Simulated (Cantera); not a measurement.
Cantera run:

```python
import numpy as np
import cantera as ct

gas_names = [...]  # 139 gases of nasa_gas.yaml made of C, H, N, O, Ti
cond_names = """
    C(gr) C6H6(L) C7H8(L) C8H18(L),n-octa H2O(s) H2O(L) Ti(a) Ti(b) Ti(L) TiC(s) TiC(L) TiN(s) TiN(L)
    TiO(a) TiO(b) TiO(L) TiO2(ru) TiO2(L) Ti2O3(a) Ti2O3(b) Ti2O3(L) Ti3O5(a) Ti3O5(b) Ti3O5(L) Ti4O7(s)
    Ti4O7(L)
""".split()


# ... load() reads the species with a 1 bar reference pressure and builds the phases ...
atoms = {
    'Ti(OiPr)4': {'Ti': 1, 'C': 12, 'H': 28, 'O': 4},
    'N2': {'N': 2},
    'H2': {'H': 2},
}
top_T = {'C(gr)': 4500}  # K; cautious upper limits of use, not melting points


# ... equilibrate(T, P, feed) seeds the gas with the atoms and calls Mixture.equilibrate('TP', solver="vcs", rtol=1e-11, max_steps=5000) ...
results = []
feed = {'Ti(OiPr)4': 1, 'N2': 9.1, 'H2': 21}  # mol
P = 13332.2  # Pa
for T in [1223, 1323, 1423, 1523, 1623, 1723, 1823, 1923, 2023, 2123]:
    mix = equilibrate(T, P, feed)
    results.append((T, P, feed, dict(zip(mix.species_names, mix.species_moles))))

top = {s: max(r[3][s] / sum(r[3][g] for g in gas_names) for r in results) for s in gas_names}
cols = sorted((s for s in top if top[s] > 0.0001), key=lambda s: -top[s])[:8]
seen = [c for c in cond_names if any(r[3].get(c, 0) > 1e-12 for r in results)]
print("log10 of partial pressures in bar; condensed amounts in mol")
print(f"{'T/K':>10s}" + "".join(f"{s[:9]:>10s}" for s in cols + seen))
for T, P, feed, n in results:
    ng = sum(n[g] for g in gas_names)
    print(f"{T:10.4g}" + "".join(f"{np.log10(max(n[s] / ng * P / 1e5, 1e-99)):10.3f}" for s in cols)
          + "".join(f"{n.get(c, 0):10.4g}" for c in seen))
```

Result:

```
log10 of partial pressures in bar; condensed amounts in mol
       T/K        H2        N2        CO       HCN         H C2H2,acet       CH4       HNC     C(gr)    TiC(s)    TiN(s)
      1223    -1.009    -1.618    -1.951    -5.333    -7.027    -7.815    -3.894    -7.585     7.961         0         1
      1323    -1.009    -1.618    -1.951    -4.905    -6.304    -7.092    -4.186    -6.961     7.975         0         1
      1423    -1.009    -1.618    -1.951    -4.538    -5.682    -6.473    -4.437    -6.425     7.977         0         1
      1523    -1.009    -1.619    -1.951    -4.220    -5.141    -5.936    -4.656    -5.961      7.97         0         1
      1623    -1.014    -1.599    -1.955    -3.934    -4.667    -5.471    -4.856    -5.547      6.95         1         0
      1723    -1.014    -1.600    -1.955    -3.689    -4.246    -5.057    -5.025    -5.189     6.914         1         0
      1823    -1.015    -1.601    -1.955    -3.472    -3.871    -4.690    -5.176    -4.870     6.856         1         0
      1923    -1.016    -1.603    -1.956    -3.278    -3.534    -4.361    -5.311    -4.587     6.767         1         0
      2023    -1.018    -1.606    -1.956    -3.105    -3.230    -4.067    -5.434    -4.332     6.635         1         0
      2123    -1.021    -1.611    -1.957    -2.949    -2.956    -3.802    -5.547    -4.103     6.448         1         0
```

Equilibrium computed with Cantera from the NASA thermochemical tables; the gas is ideal and each condensed phase is pure. The feed counts by its element totals alone. TiN, TiC: taken at fixed stoichiometry. Condensed phases not in the tables: solid solutions among these carbides, nitrides and lower oxides.
